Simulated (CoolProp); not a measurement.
The fluid at 356.15 K and 0.265 MPa expands adiabatically to 0.0607 MPa with isentropic efficiency 0.9. The same conditions are run with several fluids, on thermodynamics alone (safety and materials aside).

The numbers come from the reference Helmholtz-energy equation of state of each fluid (CH3F (R41): Lemmon 2006; R1234ze(Z): Akasaka 2019; CH2F2 (R32): Tillner-Roth 1997; R143a: Lemmon and Jacobsen 2000; R123: Younglove 1994) in CoolProp.

```tsv
fluid	work (kJ/kg)	final temperature (K)	final density (kg/m³)
CH3F (R41)	97.9	___	0.935
R1234ze(Z)	___	317.3	___
CH2F2 (R32)	65.1	___	1.38
R143a	___	311.4	1.99
R123	23.3	___	___
```

Task: Complete the blanks.

Result: 
- CH3F (R41), final temperature (K): 267.5
- R1234ze(Z), work (kJ/kg): 31.2
- R1234ze(Z), final density (kg/m³): 2.67
- CH2F2 (R32), final temperature (K): 277.7
- R143a, work (kJ/kg): 42.8
- R123, final temperature (K): 319.5
- R123, final density (kg/m³): 3.57
